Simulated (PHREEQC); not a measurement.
NH3 is added in steps, without added water, to 1 kg of water holding 0.0031 mol/kgw KH2PO4 and 5.5e-06 mol/kgw H4SiO4, at 25 °C. Oxygen is held at 0.21 atm. No CO2 enters from the air. Only these solids could form: Chalcedony.

Base run: PHREEQC, ion-association model, wateq4f.dat. Each further column changes one thing. The table gives H2PO4- (mol/kgw).

```csv
NH3 added (mol),base,diluted 2-fold with water,H4SiO4 left out,no solid may form
0,0.00308,0.00154,0.00308,0.00308
0.00049,0.00261,0.00106,0.00261,0.00261
0.000735,0.00237,0.000820,0.00237,0.00237
0.001225,0.00188,0.000354,0.00188,0.00188
0.001715,0.00140,6.65e-5,0.00140,0.00140
0.00196,0.00116,3.60e-5,0.00116,0.00116
0.00245,0.000702,1.79e-5,0.000702,0.000702
0.00294,0.000315,1.19e-5,0.000315,0.000315
0.003185,0.000192,1.02e-5,0.000192,0.000192
0.003675,8.59e-5,7.89e-6,8.59e-5,8.59e-5
0.004165,5.20e-5,6.45e-6,5.19e-5,5.20e-5
0.00441,4.32e-5,5.92e-6,4.31e-5,4.32e-5
0.0049,3.21e-5,5.08e-6,3.21e-5,3.21e-5
```

H3PO4, which wateq4f.dat lacks, is added to it with the constant of phreeqc.dat.
